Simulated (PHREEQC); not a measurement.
Buffer (model solution)

A solution holds 0.031 mol/kgw KHCO3, 0.00068 mol/kgw NaF and 0.14 mol/kgw NaCl, at 25 °C. Closed to the air; pH follows from the charge balance.

Computed with PHREEQC (ion-association model, phreeqc.dat).

Problem. Give the saturation index SI = log(IAP/K) of Halite (NaCl), Sylvite (KCl), before anything precipitates. Which could form?

Solution. Halite -3.54; Sylvite -3.54. All of them are undersaturated. (pH 7.96.)
